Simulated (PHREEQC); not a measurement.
PHREEQC input (ion-association model, wateq4f.dat):

```
SOLUTION 1
  temp 20
  units mmol/kgw
  pH 7 charge
  S(6) 4
  Ni 4
END
```

Output:

```
Initial solution 1.

-----------------------------Solution composition------------------------------

	Elements           Molality       Moles

	Ni                4.000e-03   4.000e-03
	S(6)              4.000e-03   4.000e-03

----------------------------Description of solution----------------------------

                                       pH  =   6.378      Charge balance
                                       pe  =   4.000
                        Activity of water  =   1.000
                 Ionic strength (mol/kgw)  =   1.288e-02
                       Mass of water (kg)  =   1.000e+00
                 Total alkalinity (eq/kg)  =   7.610e-16
                       Temperature (°C)  =  20.00
                  Electrical balance (eq)  =   1.540e-13
 Percent error, 100*(Cat-|An|)/(Cat+|An|)  =   0.00
                               Iterations  =   4
                                  Total H  = 1.110124e+02
                                  Total O  = 5.552222e+01

----------------------------Distribution of species----------------------------

                                               Log       Log       Log    mole V
   Species          Molality    Activity  Molality  Activity     Gamma  cm³/mol

   H+              4.626e-07   4.190e-07    -6.335    -6.378    -0.043      0.00
   OH-             1.821e-08   1.620e-08    -7.740    -7.790    -0.051     (0)
   H2O             5.551e+01   9.999e-01     1.744    -0.000     0.000     18.05
H(0)          2.607e-24
   H2              1.303e-24   1.307e-24   -23.885   -23.884     0.001     (0)
Ni            4.000e-03
   Ni+2            3.218e-03   2.038e-03    -2.492    -2.691    -0.198     (0)
   NiSO4           7.809e-04   7.832e-04    -3.107    -3.106     0.001     (0)
   NiOH+           5.265e-07   4.697e-07    -6.279    -6.328    -0.050     (0)
   Ni(SO4)2-2      1.428e-07   9.047e-08    -6.845    -7.043    -0.198     (0)
   Ni(OH)2         1.157e-09   1.161e-09    -8.936    -8.935     0.001     (0)
   Ni(OH)3-        3.106e-14   2.770e-14   -13.508   -13.557    -0.050     (0)
O(0)          0.000e+00
   O2              0.000e+00   0.000e+00   -46.255   -46.254     0.001     (0)
S(6)          4.000e-03
   SO4-2           3.219e-03   2.059e-03    -2.492    -2.686    -0.194     (0)
   NiSO4           7.809e-04   7.832e-04    -3.107    -3.106     0.001     (0)
   Ni(SO4)2-2      1.428e-07   9.047e-08    -6.845    -7.043    -0.198     (0)
   HSO4-           8.440e-08   7.537e-08    -7.074    -7.123    -0.049     (0)

------------------------------Saturation indices-------------------------------

  Phase               SI** log IAP   log K(293 K,   1 atm)

  Bunsenite        -2.68     10.06   12.75  NiO
  H2(g)           -20.76    -23.88   -3.13  H2
  H2O(g)           -1.64     -0.00    1.64  H2O
  Morenosite       -2.98     -5.38   -2.40  NiSO4:7H2O
  Ni(OH)2          -0.35     10.06   10.42  Ni(OH)2
  Ni4(OH)6SO4      -7.18     24.82   32.00  Ni4(OH)6SO4
  O2(g)           -43.40    -46.25   -2.85  O2
  Retgersite       -3.32     -5.38   -2.05  NiSO4:6H2O

**For a gas, SI = log10(fugacity). Fugacity = pressure * phi / 1 atm.
  For ideal gases, phi = 1.
```

This is a speciation only: nothing precipitates in the calculation. Rows of some solids may be left out of the saturation table. The pe isn't typed and stays at its default of 4, so the indices of metals, sulfur and redox gases mean little.
